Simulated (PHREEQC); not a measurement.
PHREEQC input (Pitzer model, pitzer.dat):

```
SOLUTION 1
  temp 25
  units mmol/kgw
  pH 3.09
  Na 105
  K 12.2
  Ca 3.44
  Mg 16.2
  Cl 28.4
  S(6) 57
END
```

Output (species under 1e-10 mol/kgw left out):

```
Initial solution 1.

-----------------------------Solution composition------------------------------

	Elements           Molality       Moles

	Ca                3.440e-03   3.440e-03
	Cl                2.840e-02   2.840e-02
	K                 1.220e-02   1.220e-02
	Mg                1.620e-02   1.620e-02
	Na                1.050e-01   1.050e-01
	S(6)              5.700e-02   5.700e-02

----------------------------Description of solution----------------------------

                                       pH  =   3.090
                                       pe  =   4.000
    Specific Conductance (µS/cm,  25°C)  = 13588
                        Density (g/cm³)  =   1.00579
                               Volume (L)  =   1.00409
                        Activity of water  =   0.997
                 Ionic strength (mol/kgw)  =   2.247e-01
                       Mass of water (kg)  =   1.000e+00
                 Total alkalinity (eq/kg)  =  -2.482e-03
                       Temperature (°C)  =  25.00
                  Electrical balance (eq)  =   1.656e-02
 Percent error, 100*(Cat-|An|)/(Cat+|An|)  =   5.54
                               Iterations  =   9
                         Gamma iterations  =   3
                      Osmotic coefficient  =   0.80939
                         Density of water  =   0.99704
                                  Total H  = 1.110149e+02
                                  Total O  = 5.573422e+01

----------------------------Distribution of species----------------------------

                                                    MacInnes  MacInnes
                                MacInnes       Log       Log       Log    mole V
   Species          Molality    Activity  Molality  Activity     Gamma  cm³/mol

   H+              1.181e-03   8.128e-04    -2.928    -3.090    -0.162      0.00
   H2O             5.551e+01   9.967e-01     1.744    -0.001     0.000     18.07
Ca            3.440e-03
   Ca+2            3.440e-03   6.081e-04    -2.463    -3.216    -0.753    -17.17
Cl            2.840e-02
   Cl-             2.840e-02   2.011e-02    -1.547    -1.697    -0.150     18.48
K             1.220e-02
   K+              1.220e-02   8.575e-03    -1.914    -2.067    -0.153      9.36
Mg            1.620e-02
   Mg+2            1.620e-02   3.475e-03    -1.790    -2.459    -0.669    -20.88
Na            1.050e-01
   Na+             1.050e-01   7.535e-02    -0.979    -1.123    -0.144     -0.90
S(6)          5.700e-02
   SO4-2           5.570e-02   1.204e-02    -1.254    -1.920    -0.665     16.63
   HSO4-           1.302e-03   9.320e-04    -2.886    -3.031    -0.145     40.68

------------------------------Saturation indices-------------------------------

  Phase               SI** log IAP   log K(298 K,   1 atm)

  Arcanite         -4.17     -6.05   -1.88  K2SO4
  Bischofite      -10.45     -5.86    4.59  MgCl2:6H2O
  Brucite         -13.39    -24.27  -10.88  Mg(OH)2
  Carnallite      -14.05     -9.62    4.42  KMgCl3:6H2O
  Epsomite         -2.54     -4.39   -1.85  MgSO4:7H2O
  Glaserite        -7.36    -11.16   -3.80  NaK3(SO4)2
  Glauberite       -3.95     -9.30   -5.35  Na2Ca(SO4)2
  Goergeyite       -2.36    -31.73  -29.37  K2Ca5(SO4)6H2O
  Gypsum           -0.54     -5.14   -4.60  CaSO4:2H2O
  H2O(g)           -1.50     -0.00    1.50  H2O
  Halite           -4.40     -2.82    1.58  NaCl
  Hexahydrite      -2.82     -4.39   -1.57  MgSO4:6H2O
  Kainite          -7.95     -8.15   -0.19  KMgClSO4:3H2O
  Kieserite        -4.11     -4.38   -0.27  MgSO4:H2O
  Leonhardite      -3.50     -4.38   -0.89  MgSO4:4H2O
  Leonite          -6.46    -10.44   -3.98  K2Mg(SO4)2:4H2O
  MgCl2_2H2O      -20.41     -5.86   14.56  MgCl2:2H2O
  MgCl2_4H2O      -12.84     -5.86    6.98  MgCl2:4H2O
  Mirabilite       -2.94     -4.18   -1.24  Na2SO4:10H2O
  Misenite        -37.70    -48.51  -10.81  K8H6(SO4)7
  Pentahydrite     -3.10     -4.39   -1.28  MgSO4:5H2O
  Polyhalite       -6.96    -20.71  -13.74  K2MgCa2(SO4)4:2H2O
  Portlandite     -19.84    -25.03   -5.19  Ca(OH)2
  Schoenite        -6.11    -10.44   -4.33  K2Mg(SO4)2:6H2O
  Sylvite          -4.66     -3.76    0.90  KCl
  Syngenite        -4.76    -11.19   -6.43  K2Ca(SO4)2:H2O
  Thenardite       -3.87     -4.17   -0.30  Na2SO4

**For a gas, SI = log10(fugacity). Fugacity = pressure * phi / 1 atm.
  For ideal gases, phi = 1.
```

No solid was allowed to form. Rows of some solids may be left out of the saturation table. The pe isn't typed and stays at its default of 4, so the indices of metals, sulfur and redox gases mean little.
